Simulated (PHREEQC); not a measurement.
Part of a PHREEQC output (ion-association model, wateq4f.dat) (species under 1e-09 mol/kgw left out):

```
Initial solution 1.

-----------------------------Solution composition------------------------------

	Elements           Molality       Moles

	As(5)             5.900e-05   5.900e-05
	Na                2.000e-01   2.000e-01
	P                 2.000e-01   2.000e-01
	S(6)              8.100e-03   8.100e-03
	Zn                8.100e-03   8.100e-03

----------------------------Description of solution----------------------------

                                       pH  =   4.382      Charge balance
                                       pe  =   4.000
                        Activity of water  =   0.993
                 Ionic strength (mol/kgw)  =   2.266e-01
                       Mass of water (kg)  =   1.000e+00
                 Total alkalinity (eq/kg)  =  -5.900e-05
                       Temperature (°C)  =  25.00
                  Electrical balance (eq)  =  -1.304e-14
 Percent error, 100*(Cat-|An|)/(Cat+|An|)  =  -0.00
                               Iterations  =  10
                                  Total H  = 1.114126e+02
                                  Total O  = 5.633885e+01

----------------------------Distribution of species----------------------------

                                               Log       Log       Log    mole V
   Species          Molality    Activity  Molality  Activity     Gamma  cm³/mol

   H+              5.240e-05   4.154e-05    -4.281    -4.382    -0.101      0.00
   H2O             5.551e+01   9.930e-01     1.744    -0.003     0.000     18.07
As(5)         5.900e-05
   H2AsO4-         5.842e-05   4.333e-05    -4.233    -4.363    -0.130     (0)
   H3AsO4          3.408e-07   3.591e-07    -6.467    -6.445     0.023     (0)
   HAsO4-2         2.385e-07   7.216e-08    -6.622    -7.142    -0.519     (0)
Na            2.000e-01
   Na+             1.984e-01   1.462e-01    -0.703    -0.835    -0.132     (0)
   NaSO4-          1.565e-03   1.156e-03    -2.805    -2.937    -0.132     (0)
   NaHPO4-         8.451e-05   6.241e-05    -4.073    -4.205    -0.132     (0)
P             2.000e-01
   H2PO4-          1.983e-01   1.464e-01    -0.703    -0.834    -0.132     (0)
   H3PO4           8.501e-04   8.956e-04    -3.071    -3.048     0.023     (0)
   HPO4-2          7.678e-04   2.189e-04    -3.115    -3.660    -0.545     (0)
   NaHPO4-         8.451e-05   6.241e-05    -4.073    -4.205    -0.132     (0)
S(6)          8.100e-03
   SO4-2           5.650e-03   1.577e-03    -2.248    -2.802    -0.554     (0)
   NaSO4-          1.565e-03   1.156e-03    -2.805    -2.937    -0.132     (0)
   ZnSO4           8.038e-04   8.469e-04    -3.095    -3.072     0.023     (0)
   Zn(SO4)2-2      3.590e-05   1.086e-05    -4.445    -4.964    -0.519     (0)
   HSO4-           8.845e-06   6.370e-06    -5.053    -5.196    -0.143     (0)
Zn            8.100e-03
   Zn+2            7.260e-03   2.290e-03    -2.139    -2.640    -0.501     (0)
   ZnSO4           8.038e-04   8.469e-04    -3.095    -3.072     0.023     (0)
   Zn(SO4)2-2      3.590e-05   1.086e-05    -4.445    -4.964    -0.519     (0)
   ZnOH+           8.094e-08   6.003e-08    -7.092    -7.222    -0.130     (0)

------------------------------Saturation indices-------------------------------

  Phase               SI** log IAP   log K(298 K,   1 atm)

  As2O5(cr)       -21.11    -12.88    8.23  As2O5
  Bianchite        -3.70     -5.46   -1.76  ZnSO4:6H2O
  Goslarite        -3.50     -5.46   -1.96  ZnSO4:7H2O
  H2(g)           -16.76    -19.91   -3.15  H2
  H2O(g)           -1.51     -0.00    1.51  H2O
  Mirabilite       -3.39     -4.50   -1.11  Na2SO4:10H2O
  O2(g)           -49.67    -52.56   -2.89  O2
  Thenardite       -4.29     -4.47   -0.18  Na2SO4
  Zincite(c)       -5.02      6.12   11.14  ZnO
  Zincosite        -8.45     -5.44    3.01  ZnSO4
  Zn(OH)2-a        -6.33      6.12   12.45  Zn(OH)2
  Zn(OH)2-b        -5.63      6.12   11.75  Zn(OH)2
  Zn(OH)2-c        -6.08      6.12   12.20  Zn(OH)2
  Zn(OH)2-e        -5.38      6.12   11.50  Zn(OH)2
  Zn(OH)2-g        -5.59      6.12   11.71  Zn(OH)2
  Zn2(OH)2SO4      -6.83      0.67    7.50  Zn2(OH)2SO4
  Zn3(PO4)2:4w      0.86    -31.18  -32.04  Zn3(PO4)2:4H2O
  Zn3O(SO4)2      -23.78     -4.76   19.02  ZnO:2ZnSO4
  Zn4(OH)6SO4     -15.49     12.91   28.40  Zn4(OH)6SO4
  ZnMetal         -36.40    -10.64   25.76  Zn
  ZnO(a)           -5.19      6.12   11.31  ZnO
  ZnSO4:H2O        -4.88     -5.45   -0.57  ZnSO4:H2O

**For a gas, SI = log10(fugacity). Fugacity = pressure * phi / 1 atm.
  For ideal gases, phi = 1.
```

Problem. What share of the Zn does its main species hold, and what mean charge does dissolved Zn carry?

Solution. Zn+2 holds 90 % of the Zn; over all its species the charge per Zn is 1.78.

This is a speciation only: nothing precipitates in the calculation. The solution is supersaturated, for example in Zn3(PO4)2:4w, so a real one may precipitate; this is no full list. H3PO4, which wateq4f.dat lacks, is added to it with the constant of phreeqc.dat. The database has no phosphate complexes of Zn. The database has no arsenate complexes of Zn. Rows of some solids may be left out of the saturation table. The pe isn't typed and stays at its default of 4, so the indices of metals, sulfur and redox gases mean little.
